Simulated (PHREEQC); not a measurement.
Consider water at 25 °C with 0.08 mol NaCl and 0.00061 mol FeSO4 per kg of water. Closed to the air; pH follows from the charge balance.

All values are PHREEQC results (ion-association model, phreeqc.dat), not measurements.

Give the saturation index SI = log(IAP/K) of Melanterite (FeSO4:7H2O), Halite (NaCl), before anything precipitates. Which could form?

Melanterite -5.10; Halite -3.97. All of them are undersaturated. (pH 6.53.)
